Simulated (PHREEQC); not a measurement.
PHREEQC input (ion-association model, wateq4f.dat):

```
SOLUTION 1
  temp 10
  units mmol/kgw
  pH 7 charge
  Br 11.6
  Ba 5.8
END
```

Output (species under 1e-08 mol/kgw left out):

```
Initial solution 1.

-----------------------------Solution composition------------------------------

	Elements           Molality       Moles

	Ba                5.800e-03   5.800e-03
	Br                1.160e-02   1.160e-02

----------------------------Description of solution----------------------------

                                       pH  =   7.253      Charge balance
                                       pe  =   4.000
                        Activity of water  =   1.000
                 Ionic strength (mol/kgw)  =   1.740e-02
                       Mass of water (kg)  =   1.000e+00
                 Total alkalinity (eq/kg)  =  -4.410e-18
                       Temperature (°C)  =  10.00
                  Electrical balance (eq)  =  -5.787e-12
 Percent error, 100*(Cat-|An|)/(Cat+|An|)  =  -0.00
                               Iterations  =   3
                                  Total H  = 1.110124e+02
                                  Total O  = 5.550622e+01

----------------------------Distribution of species----------------------------

                                               Log       Log       Log    mole V
   Species          Molality    Activity  Molality  Activity     Gamma  cm³/mol

   H+              6.221e-08   5.579e-08    -7.206    -7.253    -0.047      0.00
   OH-             5.979e-08   5.242e-08    -7.223    -7.280    -0.057     (0)
   H2O             5.551e+01   9.997e-01     1.744    -0.000     0.000     18.02
Ba            5.800e-03
   Ba+2            5.800e-03   3.526e-03    -2.237    -2.453    -0.216     (0)
Br            1.160e-02
   Br-             1.160e-02   1.021e-02    -1.936    -1.991    -0.055     (0)

------------------------------Saturation indices-------------------------------

  Phase               SI** log IAP   log K(283 K,   1 atm)

  H2(g)           -22.51    -25.59   -3.08  H2
  H2O(g)           -1.92     -0.00    1.92  H2O
  O2(g)           -43.53    -46.30   -2.77  O2

**For a gas, SI = log10(fugacity). Fugacity = pressure * phi / 1 atm.
  For ideal gases, phi = 1.
```

No solid was allowed to form. Species that the database lacks are ignored. Away from 25 °C the constants follow the database's enthalpies or fits; those with neither stay at their 25 °C values. Rows of some solids may be left out of the saturation table. The pe isn't typed and stays at its default of 4, so the indices of metals, sulfur and redox gases mean little. Solids whose constants lack an enthalpy keep their 25 °C log K in the table.
